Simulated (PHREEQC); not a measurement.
Synthetic water in mmol/kgw, 25 °C, pH 3.15, pe 11.3: Na 15.6; K 6.75; Ca 16.5; Mg 3.99; Cl 13.4; S(6) 27.1; Fe(3) 0.0388; Sr 1.46; Zn 1.54.

Cl is adjusted to close the charge balance.
Valence states are taken as typed.

Computed with PHREEQC (ion-association model, phreeqc.dat).

### Question
Give the saturation index SI = log(IAP/K) of Halite (NaCl), Fe(OH)3(a) (Fe(OH)3), Sylvite (KCl), Jarosite-K (KFe3(SO4)2(OH)6), Gypsum (CaSO4:2H2O), Celestite (SrSO4), Hematite (Fe2O3), before anything precipitates. Which could form?

### Answer
Halite -5.38; Fe(OH)3(a) -2.01; Sylvite -5.09; Jarosite-K +1.77; Gypsum +0.07; Celestite +1.08; Hematite +9.77. Supersaturated: Jarosite-K, Gypsum, Celestite, Hematite. (pH 3.15.)

A positive SI says that a solid can form, not how fast.
